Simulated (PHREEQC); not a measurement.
Part of a PHREEQC output (ion-association model, wateq4f.dat) (species under 1e-09 mol/kgw left out):

```
Initial solution 1.

-----------------------------Solution composition------------------------------

	Elements           Molality       Moles

	C(4)              2.100e-03   2.100e-03
	Cl                7.100e-05   7.100e-05
	Li                7.100e-05   7.100e-05
	N(-3)             4.200e-03   4.200e-03
	Na                1.160e-02   1.160e-02
	S(6)              5.800e-03   5.800e-03

----------------------------Description of solution----------------------------

                                       pH  =   9.216      Charge balance
                                       pe  =   4.000
                        Activity of water  =   1.000
                 Ionic strength (mol/kgw)  =   1.944e-02
                       Mass of water (kg)  =   1.000e+00
                 Total alkalinity (eq/kg)  =   4.200e-03
                       Total CO2 (mol/kg)  =   2.100e-03
                       Temperature (°C)  =  25.00
                  Electrical balance (eq)  =   4.467e-12
 Percent error, 100*(Cat-|An|)/(Cat+|An|)  =   0.00
                               Iterations  =   5
                                  Total H  = 1.110293e+02
                                  Total O  = 5.553573e+01

----------------------------Distribution of species----------------------------

                                               Log       Log       Log    mole V
   Species          Molality    Activity  Molality  Activity     Gamma  cm³/mol

   OH-             1.893e-05   1.644e-05    -4.723    -4.784    -0.061     (0)
   H2O             5.551e+01   9.996e-01     1.744    -0.000     0.000     18.07
C(4)          2.100e-03
   HCO3-           1.851e-03   1.623e-03    -2.733    -2.790    -0.057     (0)
   CO3-2           2.114e-04   1.250e-04    -3.675    -3.903    -0.228     (0)
   NaCO3-          2.640e-05   2.315e-05    -4.578    -4.635    -0.057     (0)
   NaHCO3          9.036e-06   9.076e-06    -5.044    -5.042     0.002     (0)
   CO2             2.213e-06   2.223e-06    -5.655    -5.653     0.002     (0)
Cl            7.100e-05
   Cl-             7.100e-05   6.170e-05    -4.149    -4.210    -0.061     (0)
Li            7.100e-05
   Li+             7.001e-05   6.157e-05    -4.155    -4.211    -0.056     (0)
   LiSO4-          9.932e-07   8.693e-07    -6.003    -6.061    -0.058     (0)
N(-3)         4.200e-03
   NH4+            2.261e-03   1.971e-03    -2.646    -2.705    -0.059     (0)
   NH3             1.845e-03   1.845e-03    -2.734    -2.734     0.000     (0)
   NH4SO4-         9.386e-05   8.215e-05    -4.028    -4.085    -0.058     (0)
Na            1.160e-02
   Na+             1.138e-02   9.943e-03    -1.944    -2.002    -0.059     (0)
   NaSO4-          1.838e-04   1.612e-04    -3.736    -3.793    -0.057     (0)
   NaCO3-          2.640e-05   2.315e-05    -4.578    -4.635    -0.057     (0)
   NaHCO3          9.036e-06   9.076e-06    -5.044    -5.042     0.002     (0)
S(6)          5.800e-03
   SO4-2           5.521e-03   3.234e-03    -2.258    -2.490    -0.232     (0)
   NaSO4-          1.838e-04   1.612e-04    -3.736    -3.793    -0.057     (0)
   NH4SO4-         9.386e-05   8.215e-05    -4.028    -4.085    -0.058     (0)
   LiSO4-          9.932e-07   8.693e-07    -6.003    -6.061    -0.058     (0)

------------------------------Saturation indices-------------------------------

  Phase               SI** log IAP   log K(298 K,   1 atm)

  CO2(g)           -4.19     -5.65   -1.47  CO2
  H2(g)           -26.43    -29.58   -3.15  H2
  H2O(g)           -1.51     -0.00    1.51  H2O
  Halite           -7.79     -6.21    1.58  NaCl
  Mirabilite       -5.38     -6.50   -1.11  Na2SO4:10H2O
  Nahcolite        -4.24     -4.79   -0.55  NaHCO3
  Natron           -6.60     -7.91   -1.31  Na2CO3:10H2O
  NH3(g)           -4.50     -2.73    1.77  NH3
  O2(g)           -30.33    -33.22   -2.89  O2
  Thenardite       -6.32     -6.50   -0.18  Na2SO4
  Thermonatrite    -8.03     -7.91    0.12  Na2CO3:H2O
  Trona           -11.91    -12.70   -0.80  NaHCO3:Na2CO3:2H2O

**For a gas, SI = log10(fugacity). Fugacity = pressure * phi / 1 atm.
  For ideal gases, phi = 1.
```

### Question
What share of the C does its main species hold, and what mean charge does dissolved C carry?

### Answer
HCO3- holds 88 % of the C; over all its species the charge per C is -1.10.

Precipitation was switched off in this run. Species that the database lacks are ignored. Rows of some solids may be left out of the saturation table. The pe isn't typed and stays at its default of 4, so the indices of metals, sulfur and redox gases mean little.
